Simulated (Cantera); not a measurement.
Input (Python, Cantera):

```python
import numpy as np
import cantera as ct

gas = ct.Solution("gri30.yaml")
gas.TPX = 1075, 54000, {'CH4': 1, 'C2H6': 0.031, 'O2': 1.92, 'N2': 7.21}
reactor = ct.IdealGasReactor(gas, energy="on", clone=False)
net = ct.ReactorNet([reactor])
net.rtol, net.atol = 1e-08, 1e-16
show = ['CH4', 'C2H6', 'O2', 'CH2O', 'H2O', 'H2O2', 'HO2']
times = np.geomspace(3e-06, 0.4, 13)

steps = ct.SolutionArray(gas, extra=["t"])
rows = []
print(f"{'t/s':>10s}{'T/K':>9s}{'P/Pa':>11s}" + "".join(f"{s:>11s}" for s in show))
for t in times:
    while net.time < t:
        t_next = net.step()
        steps.append(gas.state, t=t_next)
    rows.append([np.interp(t, steps.t, y) for y in (steps.T, steps.P, *steps(*show).X.T)])
    print(f"{t:10.3e}{rows[-1][0]:9.1f}{rows[-1][1]:11.4g}" + "".join(f"{x:11.3e}" for x in rows[-1][2:]))
rate = np.gradient(steps.T, steps.t)
print("integrator steps:", len(steps.t))
if steps.T.max() > steps.T[0] + 200:
    print(f"time of steepest temperature rise: {steps.t[rate.argmax()]:.4e} s")
gas.TPX = 1075, 54000, {'CH4': 1, 'C2H6': 0.031, 'O2': 1.92, 'N2': 7.21}
gas.equilibrate("UV")
print(f"equilibrium (UV): T = {gas.T:.1f} K  " + "  ".join(f"{s} {gas[s].X[0]:.3e}" for s in show))
```

It prints:

```
       t/s      T/K       P/Pa        CH4       C2H6         O2       CH2O        H2O       H2O2        HO2
 3.000e-06   1075.0    5.4e+04  9.842e-02  3.051e-03  1.890e-01  1.216e-13  9.387e-14  1.399e-14  9.815e-11
 8.020e-06   1075.0    5.4e+04  9.842e-02  3.051e-03  1.890e-01  8.947e-13  9.236e-13  9.998e-14  2.627e-10
 2.144e-05   1075.0    5.4e+04  9.842e-02  3.051e-03  1.890e-01  6.476e-12  7.115e-12  7.126e-13  7.048e-10
 5.733e-05   1075.0    5.4e+04  9.842e-02  3.051e-03  1.890e-01  4.656e-11  5.114e-11  5.106e-12  1.905e-09
 1.533e-04   1075.0    5.4e+04  9.842e-02  3.051e-03  1.890e-01  3.338e-10  3.662e-10  3.688e-11  5.245e-09
 4.097e-04   1075.0    5.4e+04  9.842e-02  3.051e-03  1.890e-01  2.388e-09  2.635e-09  2.704e-10  1.508e-08
 1.095e-03   1075.0    5.4e+04  9.842e-02  3.051e-03  1.890e-01  1.708e-08  1.926e-08  2.033e-09  4.734e-08
 2.929e-03   1075.0    5.4e+04  9.842e-02  3.051e-03  1.890e-01  1.258e-07  1.508e-07  1.560e-08  1.674e-07
 7.830e-03   1075.0    5.4e+04  9.841e-02  3.050e-03  1.890e-01  1.134e-06  1.533e-06  1.103e-07  6.183e-07
 2.093e-02   1075.1  5.401e+04  9.839e-02  3.044e-03  1.889e-01  1.605e-05  2.331e-05  4.732e-07  1.551e-06
 5.596e-02   1076.2  5.406e+04  9.823e-02  3.020e-03  1.888e-01  1.101e-04  1.719e-04  8.993e-07  2.334e-06
 1.496e-01   1087.5  5.465e+04  9.666e-02  2.910e-03  1.874e-01  7.966e-04  1.686e-03  5.824e-06  8.245e-06
 4.000e-01   2766.1  1.465e+05  9.404e-15  1.777e-28  1.141e-02  6.951e-10  1.587e-01  2.427e-07  4.167e-06
integrator steps: 2478
time of steepest temperature rise: 1.9161e-01 s
equilibrium (UV): T = 2766.1 K  CH4 1.202e-14  C2H6 2.737e-28  O2 1.141e-02  CH2O 6.951e-10  H2O 1.587e-01  H2O2 2.427e-07  HO2 4.167e-06
```

Model: GRI-Mech 3.0 (53 species, 325 reactions), integrated in Cantera.
